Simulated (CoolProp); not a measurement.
A simple Rankine cycle with R1234ze(Z): condensing at 333.15 K, boiler at 1.51 MPa, turbine inlet 380.6 K, turbine efficiency 0.75, pump efficiency 0.6, no recuperator. Each further row changes one setting.

Model: reference Helmholtz-energy equation of state, Akasaka 2019, in CoolProp.

| case | thermal efficiency (%) | net work (kJ/kg) | heat in (kJ/kg) | turbine exit temperature (K) | volume ratio over the turbine |
|---|---|---|---|---|---|
| as stated | ? | 15.1 | 207 | 342.9 | ? |
| turbine inlet 400.6 K | 7.4 | 17.2 | 233 | 366.0 | 3.12 |
| condensing temperature 325.15 K | 8.5 | 18.5 | 218 | 336.7 | 4.09 |
| boiler pressure 1.06 MPa | 5.2 | 11.5 | ? | 358.3 | 2.12 |
| turbine efficiency 0.65 | 6.2 | 12.9 | 207 | 345.1 | 3.29 |

What belongs in the gaps?


- as stated, thermal efficiency (%): 7.3
- as stated, volume ratio over the turbine: 3.26
- boiler pressure 1.06 MPa, heat in (kJ/kg): 220
